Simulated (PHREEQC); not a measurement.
PHREEQC input (Pitzer model, pitzer.dat):

```
SOLUTION 1
  temp 25
  units mol/kgw
  pH 7 charge
  S(6) 0.074
  Na 0.148
  Cl 1.536
  Ca 0.088
  Mg 0.68
END
```

Output (species under 1e-08 mol/kgw left out):

```
Initial solution 1.

-----------------------------Solution composition------------------------------

	Elements           Molality       Moles

	Ca                8.800e-02   8.800e-02
	Cl                1.536e+00   1.536e+00
	Mg                6.800e-01   6.800e-01
	Na                1.480e-01   1.480e-01
	S(6)              7.400e-02   7.400e-02

----------------------------Description of solution----------------------------

                                       pH  =   6.163      Charge balance
                                       pe  =   4.000
    Specific Conductance (µS/cm,  25°C)  = 83841
                        Density (g/cm³)  =   1.06378
                               Volume (L)  =   1.01996
                        Activity of water  =   0.955
                 Ionic strength (mol/kgw)  =   2.526e+00
                       Mass of water (kg)  =   1.000e+00
                 Total alkalinity (eq/kg)  =   1.876e-14
                       Temperature (°C)  =  25.00
                  Electrical balance (eq)  =  -5.912e-10
 Percent error, 100*(Cat-|An|)/(Cat+|An|)  =  -0.00
                               Iterations  =  11
                         Gamma iterations  =   4
                      Osmotic coefficient  =   1.00670
                         Density of water  =   0.99704
                                  Total H  = 1.110124e+02
                                  Total O  = 5.580222e+01

----------------------------Distribution of species----------------------------

                                                    MacInnes  MacInnes
                                MacInnes       Log       Log       Log    mole V
   Species          Molality    Activity  Molality  Activity     Gamma  cm³/mol

   H+              5.445e-07   6.872e-07    -6.264    -6.163     0.101      0.00
   OH-             7.814e-08   1.407e-08    -7.107    -7.852    -0.745      0.11
   H2O             5.551e+01   9.552e-01     1.744    -0.020     0.000     18.07
Ca            8.800e-02
   Ca+2            8.800e-02   2.821e-02    -1.056    -1.550    -0.494    -15.69
Cl            1.536e+00
   Cl-             1.536e+00   8.751e-01     0.186    -0.058    -0.244     19.43
Mg            6.800e-01
   Mg+2            6.800e-01   2.681e-01    -0.167    -0.572    -0.404    -19.35
   MgOH+           6.169e-07   5.785e-07    -6.210    -6.238    -0.028     (0)
Na            1.480e-01
   Na+             1.480e-01   1.311e-01    -0.830    -0.883    -0.053      0.33
S(6)          7.400e-02
   SO4-2           7.400e-02   1.543e-03    -1.131    -2.812    -1.681     22.15
   HSO4-           1.506e-07   1.010e-07    -6.822    -6.996    -0.173     41.53

------------------------------Saturation indices-------------------------------

  Phase               SI** log IAP   log K(298 K,   1 atm)

  Bischofite       -5.40     -0.81    4.59  MgCl2:6H2O
  Brucite          -5.40    -16.28  -10.88  Mg(OH)2
  Epsomite         -1.67     -3.52   -1.85  MgSO4:7H2O
  Glauberite       -3.59     -8.94   -5.35  Na2Ca(SO4)2
  Gypsum            0.20     -4.40   -4.60  CaSO4:2H2O
  H2O(g)           -1.52     -0.02    1.50  H2O
  Halite           -2.52     -0.94    1.58  NaCl
  Hexahydrite      -1.93     -3.50   -1.57  MgSO4:6H2O
  Kieserite        -3.14     -3.40   -0.27  MgSO4:H2O
  Leonhardite      -2.58     -3.46   -0.89  MgSO4:4H2O
  MgCl2_2H2O      -15.28     -0.73   14.56  MgCl2:2H2O
  MgCl2_4H2O       -7.75     -0.77    6.98  MgCl2:4H2O
  Mirabilite       -3.54     -4.78   -1.24  Na2SO4:10H2O
  Pentahydrite     -2.20     -3.48   -1.28  MgSO4:5H2O
  Portlandite     -12.06    -17.25   -5.19  Ca(OH)2
  Thenardite       -4.28     -4.58   -0.30  Na2SO4

**For a gas, SI = log10(fugacity). Fugacity = pressure * phi / 1 atm.
  For ideal gases, phi = 1.
```

No solid was allowed to form. The solution is supersaturated, for example in Gypsum, so a real one may precipitate; this is no full list. Rows of some solids may be left out of the saturation table. The pe isn't typed and stays at its default of 4, so the indices of metals, sulfur and redox gases mean little.
